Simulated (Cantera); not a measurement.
A perfectly stirred reactor is fed with C2H4 : O2 : N2 = 1 : 5.4 : 13.6 (molar parts), at 5330 Torr; it is adiabatic with a 325 K inlet, and is followed from long to short residence time, starting on the burning branch (τ in s: 0.48, 0.18, 0.071, 0.027, 0.01, 0.0039, 0.0015, 0.00057, 0.00022, 8.4e-05, 3.2e-05).

Model: GRI-Mech 3.0 (53 species, 325 reactions), integrated in Cantera. GRI-Mech 3.0 was tuned for natural gas; its chemistry of ethylene as a main component is partial and can be far from experiment.

Question: Predict: blow-out, bracketed by the residence times tried; x(C2H4) at τ = 0.480 s; x(O2) at τ = 0.480 s; x(NO2) at τ = 0.480 s; x(CH4) at τ = 0.480 s; x(C2H4) at τ = 3.90 ms; x(O2) at τ = 3.90 ms; x(NO2) at τ = 3.90 ms; x(CH4) at τ = 3.90 ms.

Answer: 
| Property | Result |
|---|---|
| blow-out, bracketed by the residence times tried | burning at 32.0 µs, the shortest tried |
| x(C2H4) at τ = 0.480 s | 1.21e-7 |
| x(O2) at τ = 0.480 s | 0.117 |
| x(NO2) at τ = 0.480 s | 1.19e-5 |
| x(CH4) at τ = 0.480 s | 2.30e-9 |
| x(C2H4) at τ = 3.90 ms | 1.05e-5 |
| x(O2) at τ = 3.90 ms | 0.120 |
| x(NO2) at τ = 3.90 ms | 5.90e-7 |
| x(CH4) at τ = 3.90 ms | 1.84e-7 |
